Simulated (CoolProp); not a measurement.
A simple Rankine cycle with diethyl ether: condensing at 309.15 K, boiler at 1.66 MPa, turbine inlet 459.3 K, turbine efficiency 0.65, pump efficiency 0.8, no recuperator. Each further row changes one setting.

Model: reference Helmholtz-energy equation of state, Thol 2014, in CoolProp.

| case | thermal efficiency (%) | net work (kJ/kg) | heat in (kJ/kg) | turbine exit temperature (K) | volume ratio over the turbine |
|---|---|---|---|---|---|
| as stated | 12.2 | 74.6 | 611 | 405.5 | [?] |
| turbine inlet 479.3 K | 12.1 | 79.5 | 659 | [?] | 16.2 |
| condensing temperature 301.15 K | 13.1 | 82.4 | 630 | 401.1 | 22.1 |
| boiler pressure 1.16 MPa | [?] | 68.1 | 624 | [?] | 11.1 |
| turbine efficiency 0.55 | 10.3 | 62.7 | 611 | 411.4 | 16.9 |

Complete the blanks.


- as stated, volume ratio over the turbine: 16.7
- turbine inlet 479.3 K, turbine exit temperature (K): 426.8
- boiler pressure 1.16 MPa, thermal efficiency (%): 10.9
- boiler pressure 1.16 MPa, turbine exit temperature (K): 415.4
